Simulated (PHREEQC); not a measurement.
Part of a PHREEQC output (ion-association model, wateq4f.dat) (species under 1e-09 mol/kgw left out):

```
Initial solution 1.

-----------------------------Solution composition------------------------------

	Elements           Molality       Moles

	Al                3.800e-03   3.800e-03
	Cl                1.060e-01   1.060e-01
	S(6)              2.770e-02   2.770e-02
	Zn                5.300e-02   5.300e-02

----------------------------Description of solution----------------------------

                                       pH  =   1.551      Charge balance
                                       pe  =   4.000
                        Activity of water  =   0.996
                 Ionic strength (mol/kgw)  =   1.817e-01
                       Mass of water (kg)  =   1.000e+00
                 Total alkalinity (eq/kg)  =  -4.400e-02
                       Temperature (°C)  =  25.00
                  Electrical balance (eq)  =  -5.311e-19
 Percent error, 100*(Cat-|An|)/(Cat+|An|)  =  -0.00
                               Iterations  =  13
                                  Total H  = 1.110564e+02
                                  Total O  = 5.561702e+01

----------------------------Distribution of species----------------------------

                                               Log       Log       Log    mole V
   Species          Molality    Activity  Molality  Activity     Gamma  cm³/mol

   H+              3.508e-02   2.811e-02    -1.455    -1.551    -0.096      0.00
   H2O             5.551e+01   9.964e-01     1.744    -0.002     0.000     18.07
Al            3.800e-03
   AlSO4+          2.119e-03   1.559e-03    -2.674    -2.807    -0.133     (0)
   Al+3            1.508e-03   2.055e-04    -2.822    -3.687    -0.866     (0)
   Al(SO4)2-       1.607e-04   1.182e-04    -3.794    -3.927    -0.133     (0)
   AlHSO4+2        1.224e-05   3.884e-06    -4.912    -5.411    -0.498     (0)
   AlOH+2          2.263e-07   7.235e-08    -6.645    -7.141    -0.495     (0)
Cl            1.060e-01
   Cl-             1.018e-01   7.319e-02    -0.992    -1.136    -0.143     (0)
   ZnCl+           3.757e-03   2.726e-03    -2.425    -2.565    -0.139     (0)
   ZnCl2           2.003e-04   2.089e-04    -3.698    -3.680     0.018     (0)
   ZnCl3-          2.364e-05   1.715e-05    -4.626    -4.766    -0.139     (0)
   ZnCl4-2         2.043e-06   6.291e-07    -5.690    -6.201    -0.511     (0)
   ZnOHCl          1.140e-09   1.189e-09    -8.943    -8.925     0.018     (0)
S(6)          2.770e-02
   HSO4-           8.911e-03   6.555e-03    -2.050    -2.183    -0.133     (0)
   SO4-2           7.919e-03   2.399e-03    -2.101    -2.620    -0.519     (0)
   ZnSO4           7.461e-03   7.780e-03    -2.127    -2.109     0.018     (0)
   AlSO4+          2.119e-03   1.559e-03    -2.674    -2.807    -0.133     (0)
   Zn(SO4)2-2      4.780e-04   1.517e-04    -3.321    -3.819    -0.498     (0)
   Al(SO4)2-       1.607e-04   1.182e-04    -3.794    -3.927    -0.133     (0)
   AlHSO4+2        1.224e-05   3.884e-06    -4.912    -5.411    -0.498     (0)
Zn            5.300e-02
   Zn+2            4.108e-02   1.384e-02    -1.386    -1.859    -0.473     (0)
   ZnSO4           7.461e-03   7.780e-03    -2.127    -2.109     0.018     (0)
   ZnCl+           3.757e-03   2.726e-03    -2.425    -2.565    -0.139     (0)
   Zn(SO4)2-2      4.780e-04   1.517e-04    -3.321    -3.819    -0.498     (0)
   ZnCl2           2.003e-04   2.089e-04    -3.698    -3.680     0.018     (0)
   ZnCl3-          2.364e-05   1.715e-05    -4.626    -4.766    -0.139     (0)
   ZnCl4-2         2.043e-06   6.291e-07    -5.690    -6.201    -0.511     (0)
   ZnOHCl          1.140e-09   1.189e-09    -8.943    -8.925     0.018     (0)

------------------------------Saturation indices-------------------------------

  Phase               SI** log IAP   log K(298 K,   1 atm)

  Al(OH)3(a)       -9.84      0.96   10.80  Al(OH)3
  Basaluminite    -24.57     -1.87   22.70  Al4(OH)10SO4
  Bianchite        -2.72     -4.49   -1.76  ZnSO4:6H2O
  Boehmite         -7.62      0.96    8.58  AlOOH
  Diaspore         -5.92      0.96    6.88  AlOOH
  Gibbsite         -7.15      0.96    8.11  Al(OH)3
  Goslarite        -2.53     -4.49   -1.96  ZnSO4:7H2O
  H2(g)           -11.10    -14.25   -3.15  H2
  H2O(g)           -1.51     -0.00    1.51  H2O
  Jurbanite        -1.53     -4.76   -3.23  AlOHSO4
  O2(g)           -60.99    -63.88   -2.89  O2
  Zincite(c)       -9.90      1.24   11.14  ZnO
  Zincosite        -7.49     -4.48    3.01  ZnSO4
  Zn(OH)2-a       -11.21      1.24   12.45  Zn(OH)2
  Zn(OH)2-b       -10.51      1.24   11.75  Zn(OH)2
  Zn(OH)2-c       -10.96      1.24   12.20  Zn(OH)2
  Zn(OH)2-e       -10.26      1.24   11.50  Zn(OH)2
  Zn(OH)2-g       -10.47      1.24   11.71  Zn(OH)2
  Zn2(OH)2SO4     -10.74     -3.24    7.50  Zn2(OH)2SO4
  Zn2(OH)3Cl      -15.40     -0.20   15.20  Zn2(OH)3Cl
  Zn3O(SO4)2      -26.74     -7.72   19.02  ZnO:2ZnSO4
  Zn4(OH)6SO4     -29.16     -0.76   28.40  Zn4(OH)6SO4
  Zn5(OH)8Cl2     -37.67      0.83   38.50  Zn5(OH)8Cl2
  ZnCl2           -11.16     -4.13    7.03  ZnCl2
  ZnMetal         -35.62     -9.86   25.76  Zn
  ZnO(a)          -10.07      1.24   11.31  ZnO
  ZnSO4:H2O        -3.91     -4.48   -0.57  ZnSO4:H2O

**For a gas, SI = log10(fugacity). Fugacity = pressure * phi / 1 atm.
  For ideal gases, phi = 1.
```

Q: What share of the Al does its main species hold, and what mean charge does dissolved Al carry?

A: AlSO4+ holds 56 % of the Al; over all its species the charge per Al is 1.71.

No solid was allowed to form. Species that the database lacks are ignored. Rows of some solids may be left out of the saturation table. The pe isn't typed and stays at its default of 4, so the indices of metals, sulfur and redox gases mean little.
